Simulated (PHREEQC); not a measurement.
PHREEQC input (Pitzer model, pitzer.dat):

```
SOLUTION 1
  temp 25
  units mol/kgw
  pH 7 charge
  S(6) 0.67
  Mg 0.67
  C(4) 0.018
  Na 0.018
END
```

Output (species under 1e-08 mol/kgw left out):

```
Initial solution 1.

-----------------------------Solution composition------------------------------

	Elements           Molality       Moles

	C(4)              1.800e-02   1.800e-02
	Mg                6.700e-01   6.700e-01
	Na                1.800e-02   1.800e-02
	S(6)              6.700e-01   6.700e-01

----------------------------Description of solution----------------------------

                                       pH  =   7.156      Charge balance
                                       pe  =   4.000
    Specific Conductance (µS/cm,  25°C)  = 41816
                        Density (g/cm³)  =   1.07611
                               Volume (L)  =   1.00561
                        Activity of water  =   0.987
                 Ionic strength (mol/kgw)  =   2.697e+00
                       Mass of water (kg)  =   1.000e+00
                 Total alkalinity (eq/kg)  =   1.800e-02
                       Total CO2 (mol/kg)  =   1.800e-02
                       Temperature (°C)  =  25.00
                  Electrical balance (eq)  =   9.968e-09
 Percent error, 100*(Cat-|An|)/(Cat+|An|)  =   0.00
                               Iterations  =  17
                         Gamma iterations  =   5
                      Osmotic coefficient  =   0.52862
                         Density of water  =   0.99704
                                  Total H  = 1.110290e+02
                                  Total O  = 5.823949e+01

----------------------------Distribution of species----------------------------

                                                    MacInnes  MacInnes
                                MacInnes       Log       Log       Log    mole V
   Species          Molality    Activity  Molality  Activity     Gamma  cm³/mol

   OH-             6.007e-07   1.431e-07    -6.221    -6.844    -0.623      0.35
   H+              1.243e-07   6.983e-08    -6.906    -7.156    -0.250      0.00
   H2O             5.551e+01   9.870e-01     1.744    -0.006     0.000     18.07
C(4)          1.800e-02
   HCO3-           1.655e-02   6.642e-03    -1.781    -2.178    -0.396     30.73
   CO2             7.281e-04   1.032e-03    -3.138    -2.986     0.151     34.43
   CO3-2           4.096e-04   4.355e-06    -3.388    -5.361    -1.973      3.85
   MgCO3           3.141e-04   3.141e-04    -3.503    -3.503     0.000    -17.09
Mg            6.700e-01
   Mg+2            6.697e-01   8.512e-02    -0.174    -1.070    -0.896    -19.27
   MgCO3           3.141e-04   3.141e-04    -3.503    -3.503     0.000    -17.09
   MgOH+           4.073e-06   1.868e-06    -5.390    -5.729    -0.339     (0)
Na            1.800e-02
   Na+             1.800e-02   1.144e-02    -1.745    -1.942    -0.197      0.38
S(6)          6.700e-01
   SO4-2           6.700e-01   2.334e-02    -0.174    -1.632    -1.458     22.41
   HSO4-           2.414e-07   1.553e-07    -6.617    -6.809    -0.192     41.56

------------------------------Saturation indices-------------------------------

  Phase               SI** log IAP   log K(298 K,   1 atm)

  Brucite          -3.88    -14.76  -10.88  Mg(OH)2
  Burkeite        -19.50    -20.28   -0.77  Na6CO3(SO4)2
  CO2(g)           -1.52     -2.99   -1.47  CO2
  Epsomite         -0.89     -2.74   -1.85  MgSO4:7H2O
  H2O(g)           -1.51     -0.01    1.50  H2O
  Hexahydrite      -1.17     -2.74   -1.57  MgSO4:6H2O
  Kieserite        -2.44     -2.71   -0.27  MgSO4:H2O
  Leonhardite      -1.84     -2.72   -0.89  MgSO4:4H2O
  Magnesite         1.40     -6.43   -7.83  MgCO3
  Mirabilite       -4.33     -5.57   -1.24  Na2SO4:10H2O
  Nahcolite        -3.72    -14.46  -10.74  NaHCO3
  Natron           -8.48     -9.30   -0.82  Na2CO3:10H2O
  Pentahydrite     -1.45     -2.73   -1.28  MgSO4:5H2O
  Thenardite       -5.22     -5.52   -0.30  Na2SO4
  Trona           -12.33    -23.71  -11.38  Na3H(CO3)2:2H2O

**For a gas, SI = log10(fugacity). Fugacity = pressure * phi / 1 atm.
  For ideal gases, phi = 1.
```

This is a speciation only: nothing precipitates in the calculation. The solution is supersaturated, for example in Magnesite (slow to form), so a real one may precipitate; this is no full list. In brines, pH and single-ion activities rest on the MacInnes convention. Rows of some solids may be left out of the saturation table. The pe isn't typed and stays at its default of 4, so the indices of metals, sulfur and redox gases mean little.
